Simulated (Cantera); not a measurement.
Charge: 1 mol CH3SiCl3, 0.0075 mol C3H8, a varied amount of H2, at 1.33 mbar.

These are equilibrium values from Cantera (NASA tables, ideal gas, pure condensed phases), not measurements of a reactor. Candidate condensed phases: C, C6H6, C7H8, C8H18, Si, SiC; 109 gas species. The feed counts by its element totals alone. The tables' values for SiCl3 are old estimates. Kinetics and transport are ignored.

Stable condensed phases, one row left out:

```
T in K \ n(H2) in mol
         6.3 9.7  15  23  36  57  88 140 210 330 510 790
   2575    A   A   A   B   B   B   B   B   B   B   B   B
   2425    A   A   A   A   A   B   B   B   B   B   B   B
   2275    A   A   A   A   A   A   A   B   B   B   B   B
   2125    C   C   C   C   C   C   A   A   A   B   B   B
   1825    C   C   C   C   C   C   C   D   D   D   D   D
   1675    C   C   C   C   C   C   C   C   C   D   D   D
   1525    C   C   C   C   C   C   C   C   C   C   C   C
   1375    C   C   C   C   C   C   C   C   C   C   C   C
   1225    C   C   C   C   C   C   C   C   C   C   C   C
   1075    C   C   C   C   C   C   C   C   C   C   D   D
    925    C   C   C   C   C   C   D   D   D   D   D   D
```

A: C; B: gas only; C: C + SiC; D: SiC.

**Question.** Give the row for 1975 K.

**Answer.** 6.3: C + SiC; 9.7: C + SiC; 15: C + SiC; 23: C + SiC; 36: C + SiC; 57: C + SiC; 88: C + SiC; 140: C + SiC; 210: C + SiC; 330: C + SiC; 510: C + SiC; 790: gas only.
